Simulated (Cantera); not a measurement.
Input: 1 mol SiC, a varied amount of N₂O, 61 mol N₂, equilibrated at 1330 Pa.

Cantera equilibrium calculation (NASA polynomials, part measured and part estimated; ideal gas, pure solids and liquids). Candidate condensed phases: C, Si, SiC, SiO₂, Si₂N₂O, Si₃N₄; 34 gas species. Mutual solubility and eutectic melting of coexisting phases are not modelled. Rates play no part.

Stable condensed phases, one row left out:

```
T in K \ n(N₂O) in mol
         0.026 0.037 0.054 0.078  0.11  0.16  0.23  0.33  0.48  0.69     1
   2175      A     A     A     A     A     B     B     B     B     B     B
   2075      A     B     B     B     B     B     B     B     B     B     B
   1975      B     B     B     B     B     B     B     B     B     B     B
   1875      B     B     B     B     B     B     B     B     B     B     B
   1775      B     B     B     B     B     B     B     B     B     B     B
   1675      C     C     C     C     C     C     D     D     D     D     D
   1575      C     C     C     E     D     D     D     D     D     D     D
   1375      F     F     F     F     F     F     F     F     F     G     G
   1275      F     F     F     F     F     F     F     F     F     G     G
   1175      F     F     F     F     F     F     F     F     F     G     G
   1075      F     F     F     F     F     F     F     F     F     G     G
```

A: C + SiC; B: SiC; C: SiC + Si₃N₄; D: SiC + Si₂N₂O; E: SiC + Si₂N₂O + Si₃N₄; F: C + Si₂N₂O + Si₃N₄; G: C + Si₂N₂O.

Task: Give the row for 1475 K.

Result: 0.026: SiC + Si₂N₂O + Si₃N₄; 0.037: SiC + Si₂N₂O; 0.054: SiC + Si₂N₂O; 0.078: SiC + Si₂N₂O; 0.11: SiC + Si₂N₂O; 0.16: SiC + Si₂N₂O; 0.23: SiC + Si₂N₂O; 0.33: SiC + Si₂N₂O; 0.48: SiC + Si₂N₂O; 0.69: C + SiC + Si₂N₂O; 1: C + Si₂N₂O.
